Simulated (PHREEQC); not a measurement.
Part of a PHREEQC output (ion-association model, wateq4f.dat) (species under 1e-09 mol/kgw left out):

```
Initial solution 1.

-----------------------------Solution composition------------------------------

	Elements           Molality       Moles

	C(4)              1.700e-02   1.700e-02
	N(-3)             1.200e-02   1.200e-02
	Na                1.700e-02   1.700e-02

----------------------------Description of solution----------------------------

                                       pH  =   9.482      Charge balance
                                       pe  =   4.000
                        Activity of water  =   0.999
                 Ionic strength (mol/kgw)  =   2.322e-02
                       Mass of water (kg)  =   1.000e+00
                 Total alkalinity (eq/kg)  =   2.900e-02
                       Total CO2 (mol/kg)  =   1.700e-02
                       Temperature (°C)  =  30.00
                  Electrical balance (eq)  =   1.809e-14
 Percent error, 100*(Cat-|An|)/(Cat+|An|)  =   0.00
                               Iterations  =   8
                                  Total H  = 1.110655e+02
                                  Total O  = 5.555726e+01

----------------------------Distribution of species----------------------------

                                               Log       Log       Log    mole V
   Species          Molality    Activity  Molality  Activity     Gamma  cm³/mol

   OH-             5.114e-05   4.386e-05    -4.291    -4.358    -0.067     (0)
   H2O             5.551e+01   9.992e-01     1.744    -0.000     0.000     18.09
C(4)          1.700e-02
   HCO3-           1.309e-02   1.135e-02    -1.883    -1.945    -0.062     (0)
   CO3-2           3.133e-03   1.775e-03    -2.504    -2.751    -0.247     (0)
   NaCO3-          6.843e-04   5.937e-04    -3.165    -3.226    -0.062     (0)
   NaHCO3          8.902e-05   8.950e-05    -4.051    -4.048     0.002     (0)
   CO2             7.931e-06   7.974e-06    -5.101    -5.098     0.002     (0)
N(-3)         1.200e-02
   NH3             8.140e-03   8.140e-03    -2.089    -2.089     0.000     (0)
   NH4+            3.860e-03   3.328e-03    -2.413    -2.478    -0.064     (0)
Na            1.700e-02
   Na+             1.623e-02   1.402e-02    -1.790    -1.853    -0.064     (0)
   NaCO3-          6.843e-04   5.937e-04    -3.165    -3.226    -0.062     (0)
   NaHCO3          8.902e-05   8.950e-05    -4.051    -4.048     0.002     (0)

------------------------------Saturation indices-------------------------------

  Phase               SI** log IAP   log K(303 K,   1 atm)

  CO2(g)           -3.57     -5.10   -1.52  CO2
  H2(g)           -26.96    -30.14   -3.17  H2
  H2O(g)           -1.38     -0.00    1.38  H2O
  Nahcolite        -3.30     -3.80   -0.50  NaHCO3
  Natron           -5.34     -6.46   -1.12  Na2CO3:10H2O
  NH3(g)           -3.76     -2.09    1.67  NH3
  O2(g)           -27.60    -30.52   -2.93  O2
  Thermonatrite    -6.55     -6.46    0.09  Na2CO3:H2O
  Trona            -9.24    -10.26   -1.01  NaHCO3:Na2CO3:2H2O

**For a gas, SI = log10(fugacity). Fugacity = pressure * phi / 1 atm.
  For ideal gases, phi = 1.
```

**Question.** What share of the N does its main species hold, and what mean charge does dissolved N carry?

**Answer.** NH3 holds 68 % of the N; over all its species the charge per N is 0.32.

No solid was allowed to form. Complexes and solids missing from the database can't appear. Carbamate, which ammonia and carbonate form, is missing from the database. Rows of some solids may be left out of the saturation table. The pe isn't typed and stays at its default of 4, so the indices of metals, sulfur and redox gases mean little.
